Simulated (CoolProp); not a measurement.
A single-stage vapour-compression cycle with R1234ze(E): evaporating at 225.15 K (dew point), condensing at 287.15 K (bubble point), superheat 2 K, subcooling 5 K, compressor efficiency 0.85, no pressure losses. Each further row changes one setting.

The numbers come from the reference Helmholtz-energy equation of state, Thol 2016 in CoolProp.

```json
[
 {"case": "as stated", "cooling COP": "?", "pressure ratio": "15.0", "discharge temperature (K)": "304.1", "refrigerating effect (kJ/kg)": "140", "volumetric capacity (kJ/m³)": "201"},
 {"case": "evaporating temperature 230.15 K", "cooling COP": "?", "pressure ratio": "11.3", "discharge temperature (K)": "?", "refrigerating effect (kJ/kg)": "143", "volumetric capacity (kJ/m³)": "269"},
 {"case": "condensing temperature 282.15 K", "cooling COP": "?", "pressure ratio": "?", "discharge temperature (K)": "298.8", "refrigerating effect (kJ/kg)": "146", "volumetric capacity (kJ/m³)": "211"},
 {"case": "subcooling 10 K", "cooling COP": "2.54", "pressure ratio": "15.0", "discharge temperature (K)": "304.1", "refrigerating effect (kJ/kg)": "146", "volumetric capacity (kJ/m³)": "211"},
 {"case": "superheat 12 K", "cooling COP": "2.44", "pressure ratio": "15.0", "discharge temperature (K)": "315.1", "refrigerating effect (kJ/kg)": "147", "volumetric capacity (kJ/m³)": "203"},
 {"case": "compressor efficiency 0.75", "cooling COP": "?", "pressure ratio": "15.0", "discharge temperature (K)": "312.3", "refrigerating effect (kJ/kg)": "140", "volumetric capacity (kJ/m³)": "201"}
]
```

### Question
What belongs in the gaps?

### Answer

- as stated, cooling COP: 2.42
- evaporating temperature 230.15 K, cooling COP: 2.76
- evaporating temperature 230.15 K, discharge temperature (K): 301.7
- condensing temperature 282.15 K, cooling COP: 2.72
- condensing temperature 282.15 K, pressure ratio: 12.7
- compressor efficiency 0.75, cooling COP: 2.14
